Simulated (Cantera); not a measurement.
A perfectly stirred reactor is fed with 1.47 % C2H4, 0.597 % O2, 97.9 % N2, at 410000 Pa; it is held at 1148 K, and followed from long to short residence time.

Detailed kinetics in Cantera: GRI-Mech 3.0 (53 species, 325 reactions). GRI-Mech 3.0 was tuned for natural gas; its chemistry of ethylene as a main component is partial and can be far from experiment. GRI-Mech 3.0 stops at C3 and has no aromatics, soot or wall deposition, so with more carbon than oxygen in the feed, carbon stays in small species such as C2H2 where larger ones or solid carbon would form.

One state of this run: x C2H4 = 0.0107; x O2 = 0.00227; x CH2O = 0.000266; x C2H = 1.75e-10; x N2O = 2.08e-9; x CH2 = 2.40e-8; x H2 = 0.00258. x: mole fraction; the columns are a selection and need not sum to one.

Which value of τ (s) does it belong to?
A) 0.25
B) 4.4
C) 0.061
D) 0.0036

D, 0.0036
